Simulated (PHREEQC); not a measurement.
Predominance of Si at 40 °C: total Si 0.0009 mol/kgw, in an inert sodium salt; pH is set by adding NaOH or an inert acid, and the ionic strength runs from 0.0037 to 0.76 mol/kgw over the map. No CO2 enters from the air. The second axis is log10 of total F in mol/kgw; Si is present as Si, under 0.21 atm of O2. Only these solids could form: Quartz.  Each point names the form that holds most of the Si.

All values are PHREEQC results (ion-association model, wateq4f.dat), not measurements.

**Question.** At log total F = -2.33, how does the predominant form change with pH (grid from 4 to 13, step 0.56)?

**Answer.** Quartz (solid) at pH 4 to 9.62; H3SiO4- at pH 10.19 to 12.44; H2SiO4-2 at pH 13.

**Question.** At log total F = -1.33, how does the predominant form change with pH (grid from 4 to 13, step 0.56)?

**Answer.** SiF6-2 at pH 4 to 5.12; Quartz (solid) at pH 5.69 to 9.62; H3SiO4- at pH 10.19 to 11.88; H2SiO4-2 at pH 12.44 to 13.

Phases and species missing from the database can't appear, and slow reactions may keep a real system off this map. Constants without temperature data keep their 25 °C values here. SiF6-2 is the database's only silicon fluoride.
